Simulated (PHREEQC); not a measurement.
PHREEQC input (ion-association model, wateq4f.dat):

```
SOLUTION 1
  temp 35
  units mol/kgw
  pH 7 charge
  S(6) 0.224
  Cu(2) 0.014
END
```

Output (species under 1e-12 mol/kgw left out):

```
Initial solution 1.

-----------------------------Solution composition------------------------------

	Elements           Molality       Moles

	Cu(2)             1.400e-02   1.400e-02
	S(6)              2.240e-01   2.240e-01

----------------------------Description of solution----------------------------

                                       pH  =   0.754      Charge balance
                                       pe  =   4.000
                        Activity of water  =   0.992
                 Ionic strength (mol/kgw)  =   2.808e-01
                       Mass of water (kg)  =   1.000e+00
                 Total alkalinity (eq/kg)  =  -4.200e-01
                       Temperature (°C)  =  35.00
                  Electrical balance (eq)  =  -4.163e-17
 Percent error, 100*(Cat-|An|)/(Cat+|An|)  =  -0.00
                               Iterations  =  11
                                  Total H  = 1.114324e+02
                                  Total O  = 5.640222e+01

----------------------------Distribution of species----------------------------

                                               Log       Log       Log    mole V
   Species          Molality    Activity  Molality  Activity     Gamma  cm³/mol

   H+              2.251e-01   1.760e-01    -0.648    -0.754    -0.107      0.00
   H2O             5.551e+01   9.922e-01     1.744    -0.003     0.000     18.12
Cu(2)         1.400e-02
   Cu+2            1.016e-02   2.950e-03    -1.993    -2.530    -0.537     (0)
   CuSO4           3.844e-03   4.101e-03    -2.415    -2.387     0.028     (0)
   CuOH+           2.414e-10   1.663e-10    -9.617    -9.779    -0.162     (0)
S(6)          2.240e-01
   HSO4-           1.949e-01   1.367e-01    -0.710    -0.864    -0.154     (0)
   SO4-2           2.526e-02   6.370e-03    -1.598    -2.196    -0.598     (0)
   CuSO4           3.844e-03   4.101e-03    -2.415    -2.387     0.028     (0)

------------------------------Saturation indices-------------------------------

  Phase               SI** log IAP   log K(308 K,   1 atm)

  Antlerite       -15.07     -6.78    8.29  Cu3(OH)4SO4
  Brochantite     -23.15     -7.81   15.34  Cu4(OH)6SO4
  Chalcanthite     -2.14     -4.74   -2.61  CuSO4:5H2O
  Cu(OH)2          -9.31     -1.03    8.28  Cu(OH)2
  CuOCuSO4        -16.43     -5.75   10.68  CuO:CuSO4
  CuSO4            -7.30     -4.73    2.58  CuSO4
  H2(g)            -9.51    -12.70   -3.19  H2
  H2O(g)           -1.26     -0.00    1.26  H2O
  Langite         -23.66     -7.81   15.85  Cu4(OH)6SO4:H2O
  O2(g)           -60.91    -63.86   -2.96  O2
  Tenorite         -8.28     -1.02    7.26  CuO

**For a gas, SI = log10(fugacity). Fugacity = pressure * phi / 1 atm.
  For ideal gases, phi = 1.
```

No solid was allowed to form. Rows of some solids may be left out of the saturation table. The pe isn't typed and stays at its default of 4, so the indices of metals, sulfur and redox gases mean little. Solids whose constants lack an enthalpy keep their 25 °C log K in the table.
